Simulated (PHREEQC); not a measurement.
Part of a PHREEQC output (ion-association model, phreeqc.dat) (species under 1e-09 mol/kgw left out):

```
Initial solution 1.

-----------------------------Solution composition------------------------------

	Elements           Molality       Moles

	Cl                4.300e-05   4.300e-05
	K                 4.300e-05   4.300e-05
	Na                6.200e-05   6.200e-05
	P                 1.400e-01   1.400e-01

----------------------------Description of solution----------------------------

                                       pH  =   1.561      Charge balance
                                       pe  =   4.000
    Specific Conductance (µS/cm,  25°C)  = 10730
                        Density (g/cm³)  =   1.00452
                               Volume (L)  =   1.00916
                        Activity of water  =   0.997
                 Ionic strength (mol/kgw)  =   3.165e-02
                       Mass of water (kg)  =   1.000e+00
                 Total alkalinity (eq/kg)  =  -1.400e-01
                       Temperature (°C)  =  25.00
                  Electrical balance (eq)  =  -2.728e-16
 Percent error, 100*(Cat-|An|)/(Cat+|An|)  =  -0.00
                               Iterations  =  12
                                  Total H  = 1.114325e+02
                                  Total O  = 5.606634e+01

----------------------------Distribution of species----------------------------

                                               Log       Log       Log    mole V
   Species          Molality    Activity  Molality  Activity     Gamma  cm³/mol

   H+              3.155e-02   2.751e-02    -1.501    -1.561    -0.059      0.00
   H2O             5.551e+01   9.971e-01     1.744    -0.001     0.000     18.07
Cl            4.300e-05
   Cl-             4.300e-05   3.624e-05    -4.367    -4.441    -0.074     18.21
K             4.300e-05
   K+              4.300e-05   3.619e-05    -4.367    -4.441    -0.075      9.13
Na            6.200e-05
   Na+             6.200e-05   5.269e-05    -4.208    -4.278    -0.071     -1.27
P             1.400e-01
   H3PO4           1.084e-01   1.092e-01    -0.965    -0.962     0.003     47.41
   H2PO4-          3.161e-02   2.697e-02    -1.500    -1.569    -0.069     33.38
   HPO4-2          1.162e-07   6.086e-08    -6.935    -7.216    -0.281      7.26

------------------------------Saturation indices-------------------------------

  Phase               SI** log IAP   log K(298 K,   1 atm)

  H2(g)           -11.17    -14.27   -3.10  H2
  H2O(g)           -1.50     -0.00    1.50  H2O
  Halite          -10.29     -8.72    1.57  NaCl
  O2(g)           -60.95    -63.84   -2.89  O2
  Sylvite          -9.78     -8.88    0.90  KCl

**For a gas, SI = log10(fugacity). Fugacity = pressure * phi / 1 atm.
  For ideal gases, phi = 1.
```

Q: What share of the P does its main species hold, and what mean charge does dissolved P carry?

A: H3PO4 holds 77 % of the P; over all its species the charge per P is -0.23.

No solid was allowed to form. Species that the database lacks are ignored. Rows of some solids may be left out of the saturation table. The pe isn't typed and stays at its default of 4, so the indices of metals, sulfur and redox gases mean little.
